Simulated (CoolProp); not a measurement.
The fluid at 301.9 K and 0.767 MPa expands adiabatically to 0.309 MPa with isentropic efficiency 0.8. The same conditions are run with several fluids, on thermodynamics alone (safety and materials aside).

Computed with CoolProp (reference Helmholtz-energy equation of state of each fluid (propylene: Lemmon 2013; nitrous oxide: Lemmon 2006; R1123: Akasaka 2020; carbonyl sulfide: Lemmon 2006; C2F6 (R116): Lemmon 2006)).

| fluid | work (kJ/kg) | final temperature (K) | final density (kg/m³) |
|---|---|---|---|
| propylene | 36.9 | 269.6 | 6.19 |
| nitrous oxide | 36.2 | [?] | [?] |
| R1123 | [?] | 272.7 | 11.7 |
| carbonyl sulfide | 25.5 | 256.7 | 9.22 |
| C2F6 (R116) | 12.0 | 282.5 | 18.9 |

Problem. Some entries are withheld; supply them.

Solution. 
- nitrous oxide, final temperature (K): 255.9
- nitrous oxide, final density (kg/m³): 6.57
- R1123, work (kJ/kg): 19.5
